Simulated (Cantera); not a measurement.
**Reactions in the system C-Cl-H-Ti**

Cantera with NASA thermochemical tables; ideal gases at 1 bar, condensed phases pure. Values are per mole of reaction as written; species without (g) are pure solids or liquids, kept so even where they would boil at 1 bar.

10 TiCl4(g) + C2H6(g) ⇌ 4 HCl(g) + 10 TiCl3(g) + 2 CHCl3(g)

```
T (K)  ΔH° (kJ)  ΔS° (J/K)  ΔG° (kJ)  log10 K
-----  --------  ---------  --------  -------
300      1747.2      729.2    1528.5  -266.12
473      1743.5      719.0    1403.4  -154.98
548      1742.6      717.3    1349.5  -128.63
623      1741.8      715.9    1295.8  -108.64
698      1740.9      714.6    1242.2   -92.95
773      1739.9      713.2    1188.6   -80.32
848      1738.8      711.8    1135.2   -69.92
923      1737.5      710.3    1081.8   -61.22
998      1736.1      708.9    1028.6   -53.84
1073     1734.5      707.4     975.5   -47.49
1148     1732.9      705.9     922.5   -41.97
```
